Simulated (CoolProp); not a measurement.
A single-stage vapour-compression cycle with diethyl ether: evaporating at 280.15 K (dew point), condensing at 302.15 K (bubble point), superheat 0 K, subcooling 8 K, compressor efficiency 0.8, no pressure losses. Each further row changes one setting.

The numbers come from the reference Helmholtz-energy equation of state, Thol 2014 in CoolProp.

| case | cooling COP | pressure ratio | discharge temperature (K) | refrigerating effect (kJ/kg) | volumetric capacity (kJ/m³) |
|---|---|---|---|---|---|
| as stated | 9.95 | 2.44 | 303.6 | 349 | 387 |
| evaporating temperature 285.15 K | 13.3 | [?] | 303.0 | [?] | 484 |
| condensing temperature 297.15 K | [?] | 2.02 | 298.5 | 361 | 400 |
| subcooling 13 K | [?] | 2.44 | 303.6 | 361 | 400 |
| superheat 10 K | 10.0 | 2.44 | 313.8 | 365 | [?] |
| compressor efficiency 0.7 | [?] | 2.44 | 306.5 | 349 | 387 |

Some entries are withheld; supply them.


- evaporating temperature 285.15 K, pressure ratio: 1.96
- evaporating temperature 285.15 K, refrigerating effect (kJ/kg): 356
- condensing temperature 297.15 K, cooling COP: 13.1
- subcooling 13 K, cooling COP: 10.3
- superheat 10 K, volumetric capacity (kJ/m³): 390
- compressor efficiency 0.7, cooling COP: 8.70
